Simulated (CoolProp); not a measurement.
The fluid at 298.15 K and 6.14 MPa flows at 0.44 m/s in a round tube of 20 mm bore and 1.5 µm roughness, fully developed (64/Re and Nu = 3.66 if laminar; Colebrook and Gnielinski if turbulent). The same conditions are run with several fluids, on thermodynamics alone (safety and materials aside).

The numbers come from the reference Helmholtz-energy equation of state of each fluid (CH2F2 (R32): Tillner-Roth 1997; R236FA: Pan 2012; R1234ze(E): Thol 2016; n-pentane: Thol 2019; R22: Kamei 1995) in CoolProp.

```json
[
 {"fluid": "CH2F2 (R32)", "Reynolds number": "(withheld)", "Darcy friction factor": "0.0196", "pressure drop (Pa/m)": "(withheld)", "heat-transfer coefficient (W/(m² K))": "1560", "mass flow (kg/h)": "491"},
 {"fluid": "R236FA", "Reynolds number": "38400", "Darcy friction factor": "0.0224", "pressure drop (Pa/m)": "(withheld)", "heat-transfer coefficient (W/(m² K))": "875", "mass flow (kg/h)": "690"},
 {"fluid": "R1234ze(E)", "Reynolds number": "49900", "Darcy friction factor": "0.0212", "pressure drop (Pa/m)": "122", "heat-transfer coefficient (W/(m² K))": "969", "mass flow (kg/h)": "592"},
 {"fluid": "n-pentane", "Reynolds number": "28300", "Darcy friction factor": "(withheld)", "pressure drop (Pa/m)": "73.1", "heat-transfer coefficient (W/(m² K))": "909", "mass flow (kg/h)": "313"},
 {"fluid": "R22", "Reynolds number": "76700", "Darcy friction factor": "(withheld)", "pressure drop (Pa/m)": "114", "heat-transfer coefficient (W/(m² K))": "1150", "mass flow (kg/h)": "607"}
]
```

Task: Fill in the missing entries.

Result: 
- CH2F2 (R32), Reynolds number: 71600
- CH2F2 (R32), pressure drop (Pa/m): 93.8
- R236FA, pressure drop (Pa/m): 150
- n-pentane, Darcy friction factor: 0.0240
- R22, Darcy friction factor: 0.0194

Transport values come from each fluid's own correlations; those of CH2F2 (R32), R236FA, R1234ze(E), n-pentane, R22 are estimates that may be off by 10 % or more.
